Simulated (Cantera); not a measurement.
A Cantera script and what it prints.

```python
import numpy as np
import cantera as ct

gas_names = """
    O2 N2
""".split()
cond_names = """
    B(b) BN(s) B2O3(L)
""".split()


# ... load() reads the species with a 1 bar reference pressure and builds the phases ...
species = {s.name: s for s in load("nasa_gas.yaml", gas_names) + load("nasa_condensed.yaml", cond_names)}
T = 1125
g = {n: (s.thermo.h(T) - T * s.thermo.s(T)) / (ct.gas_constant * T * np.log(10)) for n, s in species.items()}
valid = cond_names  # the entries whose range holds T


def stable(la, lb):
    # potentials (over RT ln 10) of the two non-metals from log10 p(O2) and log10 p(N2) in bar
    mu = {}
    mu["O"] = (g["O2"] + la) / 2
    mu["N"] = (g["N2"] + lb) / 2
    cost = {}
    for n in valid:
        c = species[n].composition
        cost[n] = (g[n] - sum(c.get(e, 0) * m for e, m in mu.items())) / c["B"]
    return min(cost, key=cost.get)


results = []
for lb in [0, -1.9, -3.8, -5.7, -7.6, -9.5, -11.5, -13.4, -15.3, -17.2, -19.1, -21]:
    row = [stable(la, lb) for la in [-37, -35.1, -33.1, -31.2, -29.2, -27.3, -25.3, -23.4, -21.4, -19.5, -17.5, -15.6, -13.6, -11.7, -9.7, -7.8, -5.8, -3.9, -1.9, 0]]
    results.append(row)
    print(f"{lb:6.1f}  " + " ".join(f"{valid.index(n):x}" for n in row))
print("key: " + ", ".join(f"{i:x} {n}" for i, n in enumerate(valid)))
```

Result:

```
   0.0  1 1 1 1 1 1 1 1 1 2 2 2 2 2 2 2 2 2 2 2
  -1.9  1 1 1 1 1 1 1 1 2 2 2 2 2 2 2 2 2 2 2 2
  -3.8  1 1 1 1 1 1 1 2 2 2 2 2 2 2 2 2 2 2 2 2
  -5.7  1 1 1 1 1 1 1 2 2 2 2 2 2 2 2 2 2 2 2 2
  -7.6  1 1 1 1 1 1 2 2 2 2 2 2 2 2 2 2 2 2 2 2
  -9.5  1 1 1 1 1 2 2 2 2 2 2 2 2 2 2 2 2 2 2 2
 -11.5  1 1 1 1 1 2 2 2 2 2 2 2 2 2 2 2 2 2 2 2
 -13.4  1 1 1 1 2 2 2 2 2 2 2 2 2 2 2 2 2 2 2 2
 -15.3  0 0 0 0 2 2 2 2 2 2 2 2 2 2 2 2 2 2 2 2
 -17.2  0 0 0 0 2 2 2 2 2 2 2 2 2 2 2 2 2 2 2 2
 -19.1  0 0 0 0 2 2 2 2 2 2 2 2 2 2 2 2 2 2 2 2
 -21.0  0 0 0 0 2 2 2 2 2 2 2 2 2 2 2 2 2 2 2 2
key: 0 B(b), 1 BN(s), 2 B2O3(L)
```

Cantera with NASA thermochemical tables; ideal gases at 1 bar, condensed phases pure.
